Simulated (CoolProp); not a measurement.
The fluid at 495.49 K and 9.86 MPa is throttled through a valve to 3.64 MPa with no heat exchange. The same conditions are run with several fluids, on thermodynamics alone (safety and materials aside).

The numbers come from the reference Helmholtz-energy equation of state of each fluid (octamethylcyclotetrasiloxane (D4): Thol 2015; n-dodecane: Lemmon 2004; 1,2-dichloroethane: Thol 2015; ethylbenzene: Zhou 2012; n-nonane: Lemmon 2006) in CoolProp.

| fluid | temperature change (K) | final density (kg/m³) |
|---|---|---|
| octamethylcyclotetrasiloxane (D4) | +0.8 | 721 |
| n-dodecane | +1.2 | 597 |
| 1,2-dichloroethane | -1.2 | 895 |
| ethylbenzene | +0.8 | 675 |
| n-nonane | +0.6 | 548 |
